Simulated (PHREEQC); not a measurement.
PHREEQC input (ion-association model, phreeqc.dat):

```
SOLUTION 1
  temp 20
  units mmol/kgw
  pH 7 charge
  F 1.973
  Na 0.073
  P 0.29
END
```

Output (species under 1e-08 mol/kgw left out):

```
Initial solution 1.

-----------------------------Solution composition------------------------------

	Elements           Molality       Moles

	F                 1.973e-03   1.973e-03
	Na                7.300e-05   7.300e-05
	P                 2.900e-04   2.900e-04

----------------------------Description of solution----------------------------

                                       pH  =   3.001      Charge balance
                                       pe  =   4.000
    Specific Conductance (µS/cm,  20°C)  = 363
                        Density (g/cm³)  =   0.99825
                               Volume (L)  =   1.00182
                        Activity of water  =   1.000
                 Ionic strength (mol/kgw)  =   1.107e-03
                       Mass of water (kg)  =   1.000e+00
                 Total alkalinity (eq/kg)  =  -2.190e-03
                       Temperature (°C)  =  20.00
                  Electrical balance (eq)  =   1.675e-14
 Percent error, 100*(Cat-|An|)/(Cat+|An|)  =   0.00
                               Iterations  =   9
                                  Total H  = 1.110152e+02
                                  Total O  = 5.550738e+01

----------------------------Distribution of species----------------------------

                                               Log       Log       Log    mole V
   Species          Molality    Activity  Molality  Activity     Gamma  cm³/mol

   H+              1.034e-03   9.983e-04    -2.985    -3.001    -0.015      0.00
   H2O             5.551e+01   9.999e-01     1.744    -0.000     0.000     18.05
F             1.973e-03
   HF              1.118e-03   1.119e-03    -2.951    -2.951     0.000     12.26
   F-              8.477e-04   8.167e-04    -3.072    -3.088    -0.016     -1.38
   HF2-            3.488e-06   3.361e-06    -5.457    -5.474    -0.016     21.81
   NaF             3.304e-08   3.305e-08    -7.481    -7.481     0.000      7.06
Na            7.300e-05
   Na+             7.297e-05   7.032e-05    -4.137    -4.153    -0.016     -1.76
   NaF             3.304e-08   3.305e-08    -7.481    -7.481     0.000      7.06
P             2.900e-04
   H2PO4-          2.559e-04   2.467e-04    -3.592    -3.608    -0.016     33.32
   H3PO4           3.412e-05   3.412e-05    -4.467    -4.467     0.000     47.12
   HPO4-2          1.727e-08   1.491e-08    -7.763    -7.827    -0.064      6.86

------------------------------Saturation indices-------------------------------

  Phase               SI** log IAP   log K(293 K,   1 atm)

  H2(g)           -14.04    -17.13   -3.09  H2
  H2O(g)           -1.63     -0.00    1.63  H2O
  O2(g)           -56.91    -59.76   -2.85  O2

**For a gas, SI = log10(fugacity). Fugacity = pressure * phi / 1 atm.
  For ideal gases, phi = 1.
```

No solid was allowed to form. Rows of some solids may be left out of the saturation table. The pe isn't typed and stays at its default of 4, so the indices of metals, sulfur and redox gases mean little.
